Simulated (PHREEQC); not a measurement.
Part of a PHREEQC output (ion-association model, wateq4f.dat) (species under 1e-09 mol/kgw left out):

```
Initial solution 1.

-----------------------------Solution composition------------------------------

	Elements           Molality       Moles

	B                 3.800e-05   3.800e-05
	F                 1.747e-02   1.747e-02
	N(-3)             8.600e-03   8.600e-03
	Si                4.500e-05   4.500e-05

----------------------------Description of solution----------------------------

                                       pH  =   3.459      Charge balance
                                       pe  =   4.000
                        Activity of water  =   1.000
                 Ionic strength (mol/kgw)  =   9.026e-03
                       Mass of water (kg)  =   1.000e+00
                 Total alkalinity (eq/kg)  =  -8.870e-03
                       Temperature (°C)  =  60.00
                  Electrical balance (eq)  =   3.930e-18
 Percent error, 100*(Cat-|An|)/(Cat+|An|)  =   0.00
                               Iterations  =  20
                                  Total H  = 1.110554e+02
                                  Total O  = 5.550623e+01

----------------------------Distribution of species----------------------------

                                               Log       Log       Log    mole V
   Species          Molality    Activity  Molality  Activity     Gamma  cm³/mol

   H+              3.816e-04   3.478e-04    -3.418    -3.459    -0.040      0.00
   H2O             5.551e+01   9.996e-01     1.744    -0.000     0.000     18.32
B             3.800e-05
   BF4-            3.172e-05   2.840e-05    -4.499    -4.547    -0.048     (0)
   BF3OH-          3.034e-06   2.716e-06    -5.518    -5.566    -0.048     (0)
   BF2(OH)2-       1.835e-06   1.643e-06    -5.736    -5.784    -0.048     (0)
   H3BO3           1.403e-06   1.406e-06    -5.853    -5.852     0.001     (0)
   BF(OH)3-        6.670e-09   5.972e-09    -8.176    -8.224    -0.048     (0)
F             1.747e-02
   F-              8.560e-03   7.688e-03    -2.068    -2.114    -0.047     (0)
   HF              7.827e-03   7.843e-03    -2.106    -2.105     0.001     (0)
   HF2-            2.951e-04   2.650e-04    -3.530    -3.577    -0.047     (0)
   SiF6-2          4.488e-05   2.972e-05    -4.348    -4.527    -0.179     (0)
   H2F2            4.181e-05   4.190e-05    -4.379    -4.378     0.001     (0)
   BF4-            3.172e-05   2.840e-05    -4.499    -4.547    -0.048     (0)
   BF3OH-          3.034e-06   2.716e-06    -5.518    -5.566    -0.048     (0)
   BF2(OH)2-       1.835e-06   1.643e-06    -5.736    -5.784    -0.048     (0)
   BF(OH)3-        6.670e-09   5.972e-09    -8.176    -8.224    -0.048     (0)
N(-3)         8.600e-03
   NH4+            8.600e-03   7.738e-03    -2.066    -2.111    -0.046     (0)
   NH3             1.147e-07   1.147e-07    -6.941    -6.941     0.000     (0)
Si            4.500e-05
   SiF6-2          4.488e-05   2.972e-05    -4.348    -4.527    -0.179     (0)
   H4SiO4          1.158e-07   1.160e-07    -6.936    -6.936     0.001     (0)

------------------------------Saturation indices-------------------------------

  Phase               SI** log IAP   log K(333 K,   1 atm)

  Chalcedony       -3.75     -6.94   -3.19  SiO2
  Cristobalite     -3.77     -6.94   -3.16  SiO2
  H2(g)           -14.92    -18.20   -3.29  H2
  H2O(g)           -0.70     -0.00    0.70  H2O
  NH3(g)           -8.08     -6.94    1.14  NH3
  O2(g)           -42.80    -45.87   -3.06  O2
  Quartz           -3.42     -6.94   -3.52  SiO2
  Silicagel        -4.26     -6.94   -2.68  SiO2
  SiO2(a)          -4.48     -6.94   -2.45  SiO2

**For a gas, SI = log10(fugacity). Fugacity = pressure * phi / 1 atm.
  For ideal gases, phi = 1.
```

**Question.** What share of the F does its main species hold, and what mean charge does dissolved F carry?

**Answer.** F- holds 49 % of the F; over all its species the charge per F is -0.51.

No solid was allowed to form. Constants without temperature data keep their 25 °C values here. SiF6-2 is the database's only silicon fluoride. Real BF4- forms and hydrolyses slowly; the run takes it at equilibrium. Rows of some solids may be left out of the saturation table. The pe isn't typed and stays at its default of 4, so the indices of metals, sulfur and redox gases mean little. Solids whose constants lack an enthalpy keep their 25 °C log K in the table.
